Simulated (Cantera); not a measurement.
A closed system holds: 1 mol NF3, 0.12 mol SO2, 0.34 mol N2, equilibrated at 2073.15 K and 67.0 mbar.

Equilibrium computed with Cantera from the NASA thermochemical tables; the gas is ideal and each condensed phase is pure. Candidate condensed phases: S; 35 gas species. The tables' values for SOF2, SF3 are old estimates; treat these amounts as uncertain. The numbers say what is thermodynamically allowed, not how fast it happens.

Base state: F 0.748, N2 0.214, SO2 0.0214, SOF2 0.00593, O2 0.00536, SF2 0.00230, NO 0.000775, O 0.000325 (mole fractions); condensed: gas only.

**Question.** What changes in the equilibrium state with this change: SO2 from 0.12 to 0.021 mol?

**Answer.** 
| species | before | after |
|---|---|---|
| F | 0.748 | 0.774 |
| N2 | 0.214 | 0.218 |
| SO2 | 0.0214 | 0.00270 |
| SOF2 | 0.00593 | 0.00144 |
| SO2F2 | 0.000227 | 3.06e-5 |
| SO | 0.000318 | 7.20e-5 |
| O2 | 0.00536 | 0.00166 |

**Question.** What changes in the equilibrium state with this change: SO2 from 0.12 to 0.56 mol?

**Answer.** 
```csv
species,before,after
F,0.748,0.659
N2,0.214,0.196
SO2,0.0214,0.109
SOF2,0.00593,0.0155
O2,0.00536,0.0122
SO3,1.87e-6,1.43e-5
SO2F2,0.000227,0.000894
SO,0.000318,0.00107
SF,6.46e-5,0.000127
```
